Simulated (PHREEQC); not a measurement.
PHREEQC input (ion-association model, phreeqc.dat):

```
SOLUTION 1
  temp 25
  units mmol/kgw
  pH 7 charge
  F 35.43
  Na 0.43
  Si 0.0027
  Cl 3.6
  Fe(2) 1.8
END
```

Output (species under 1e-08 mol/kgw left out):

```
Initial solution 1.

-----------------------------Solution composition------------------------------

	Elements           Molality       Moles

	Cl                3.600e-03   3.600e-03
	F                 3.543e-02   3.543e-02
	Fe(2)             1.800e-03   1.800e-03
	Na                4.300e-04   4.300e-04
	Si                2.700e-06   2.700e-06

----------------------------Description of solution----------------------------

                                       pH  =   2.342      Charge balance
                                       pe  =   4.000
    Specific Conductance (µS/cm,  25°C)  = 2306
                        Density (g/cm³)  =   0.99759
                               Volume (L)  =   1.00337
                        Activity of water  =   0.999
                 Ionic strength (mol/kgw)  =   1.071e-02
                       Mass of water (kg)  =   1.000e+00
                 Total alkalinity (eq/kg)  =  -3.500e-02
                       Temperature (°C)  =  25.00
                  Electrical balance (eq)  =  -3.829e-18
 Percent error, 100*(Cat-|An|)/(Cat+|An|)  =  -0.00
                               Iterations  =  11
                                  Total H  = 1.110474e+02
                                  Total O  = 5.550622e+01

----------------------------Distribution of species----------------------------

                                               Log       Log       Log    mole V
   Species          Molality    Activity  Molality  Activity     Gamma  cm³/mol

   H+              4.997e-03   4.553e-03    -2.301    -2.342    -0.040      0.00
   H2O             5.551e+01   9.992e-01     1.744    -0.000     0.000     18.07
Cl            3.600e-03
   Cl-             3.594e-03   3.227e-03    -2.444    -2.491    -0.047     18.14
   FeCl+           5.752e-06   5.172e-06    -5.240    -5.286    -0.046     (0)
F             3.543e-02
   HF              2.945e-02   2.952e-02    -1.531    -1.530     0.001     12.50
   F-              4.820e-03   4.324e-03    -2.317    -2.364    -0.047     -1.25
   HF2-            5.447e-04   4.897e-04    -3.264    -3.310    -0.046     22.13
   FeF+            5.583e-05   5.020e-05    -4.253    -4.299    -0.046     (0)
   SiF6-2          2.700e-06   1.782e-06    -5.569    -5.749    -0.180     42.84
   NaF             9.590e-07   9.614e-07    -6.018    -6.017     0.001      7.26
Fe(2)         1.800e-03
   Fe+2            1.738e-03   1.161e-03    -2.760    -2.935    -0.175    -21.92
   FeF+            5.583e-05   5.020e-05    -4.253    -4.299    -0.046     (0)
   FeCl+           5.752e-06   5.172e-06    -5.240    -5.286    -0.046     (0)
Na            4.300e-04
   Na+             4.290e-04   3.864e-04    -3.368    -3.413    -0.045     -1.37
   NaF             9.590e-07   9.614e-07    -6.018    -6.017     0.001      7.26
Si            2.700e-06
   SiF6-2          2.700e-06   1.782e-06    -5.569    -5.749    -0.180     42.84

------------------------------Saturation indices-------------------------------

  Phase               SI** log IAP   log K(298 K,   1 atm)

  Chalcedony       -8.83    -12.38   -3.55  SiO2
  H2(g)           -12.73    -15.83   -3.10  H2
  H2O(g)           -1.50     -0.00    1.50  H2O
  Halite           -7.47     -5.90    1.57  NaCl
  O2(g)           -57.82    -60.71   -2.89  O2
  Quartz           -8.40    -12.38   -3.98  SiO2
  SiO2(a)          -9.67    -12.38   -2.71  SiO2

**For a gas, SI = log10(fugacity). Fugacity = pressure * phi / 1 atm.
  For ideal gases, phi = 1.
```

Precipitation was switched off in this run. SiF6-2 is the database's only silicon fluoride. Fluoro complexes past AlF4- and FeF3 are missing from the database. Rows of some solids may be left out of the saturation table. The pe isn't typed and stays at its default of 4, so the indices of metals, sulfur and redox gases mean little. The printed conductance leaves out ions that have no diffusion coefficient in the database.
